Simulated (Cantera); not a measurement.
## Thermodynamics of hydrogen reduction and annealing atmospheres, feed FeS + H₂

Charge: 1 mol FeS, a varied amount of H₂, at 39000 Pa.

Method: chemical equilibrium by Gibbs-energy minimisation in Cantera with the NASA 1993 tables (ideal gas, pure condensed phases). Candidate condensed phases: Fe, FeS, FeS₂, S; 8 gas species. Mutual solubility and eutectic melting of coexisting phases are not modelled. FeS: taken at fixed stoichiometry. Equilibrium is a limit: real reactors are often held back by kinetics, nucleation or transport.

Problem. Map the stable condensed phases over T = 675, 775, 875, 975, 1075, 1175, 1275, 1375, 1475, 1575, 1675, 1775, 1875 °C and n(H₂) in mol = 150, 180, 210, 250, 290, 340, 400, 470, 560, 660, 770.

Solution. 
```
T in °C \ n(H₂) in mol
         150 180 210 250 290 340 400 470 560 660 770
   1875    A   A   A   B   B   B   B   B   B   B   B
   1775    A   A   A   A   A   A   A   A   A   B   B
   1675    A   A   A   A   A   A   A   A   A   A   A
   1575    A   A   A   A   A   A   A   A   A   A   A
   1475    A   A   A   A   A   A   A   A   A   A   A
   1375    A   A   A   A   A   A   A   A   A   A   A
   1275    A   A   A   A   A   A   A   A   A   A   A
   1175    A   A   A   A   A   A   A   A   A   A   A
   1075    A   A   A   A   A   A   A   A   A   A   A
    975    C   C   A   A   A   A   A   A   A   A   A
    875    C   C   C   C   C   A   A   A   A   A   A
    775    C   C   C   C   C   C   C   C   C   A   A
    675    C   C   C   C   C   C   C   C   C   C   C
```
A: Fe; B: gas only; C: Fe + FeS.
